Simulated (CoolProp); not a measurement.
A single-stage vapour-compression cycle with the fluid: evaporating at 329.15 K (dew point), condensing at 357.15 K (bubble point), superheat 10 K, subcooling 0 K, compressor efficiency 0.6, no pressure losses. The same conditions are run with several fluids, on thermodynamics alone (safety and materials aside).

The numbers come from the reference Helmholtz-energy equation of state of each fluid (ammonia: Gao 2020; propyne: Polt 1992; methanol: de Reuck 1993; R245fa: Akasaka 2015; isobutane: Bücker 2006; R1234ze(Z): Akasaka 2019) in CoolProp. The equations of Platzer and Polt are older, rougher fits.

| fluid | cooling COP | pressure ratio | discharge temperature (K) | refrigerating effect (kJ/kg) | volumetric capacity (kJ/m³) |
|---|---|---|---|---|---|
| ammonia | 5.77 | 1.91 | 411.5 | 906 | 15700 |
| propyne | 5.78 | 1.86 | 384.0 | 353 | 7910 |
| methanol | 6.45 | 2.90 | (withheld) | (withheld) | 897 |
| R245fa | 6.02 | (withheld) | 369.8 | 141 | 3070 |
| isobutane | 5.71 | 1.84 | 368.8 | 233 | 4490 |
| R1234ze(Z) | 6.06 | 2.04 | 374.0 | 155 | 3310 |

Q: Complete the blanks.

A: 
- methanol, discharge temperature (K): 438.7
- methanol, refrigerating effect (kJ/kg): 1070
- R245fa, pressure ratio: 2.11
